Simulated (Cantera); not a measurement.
Mixture: C2H4 : O2 : N2 = 1 : 2.73 : 10.3 (molar parts), at 10.0 bar, adiabatic and at constant volume. Ignition delay is the time to a rise of 400 K.

Model: GRI-Mech 3.0 (53 species, 325 reactions), integrated in Cantera. GRI-Mech 3.0 was tuned for natural gas; its chemistry of ethylene as a main component is partial and can be far from experiment. Where the delays flatten at high temperature, the 400 K rule measures the pace of heat release, not the induction time.

Task: What does this change do: pressure from 10.0 bar to 2.40 bar?

Result: 
| quantity | before | after |
|---|---|---|
| delay at 1225 K | 0.510 ms | 0.313 ms |
| delay at 1425 K | 10.8 µs | 21.1 µs |
| delay at 1625 K | 2.48 µs | 8.13 µs |
| delay at 1825 K | 1.19 µs | 4.40 µs |
| delay at 2025 K | 0.707 µs | 2.72 µs |
| apparent activation energy between 1925 and 2125 K | 79 kJ/mol | 75 kJ/mol |
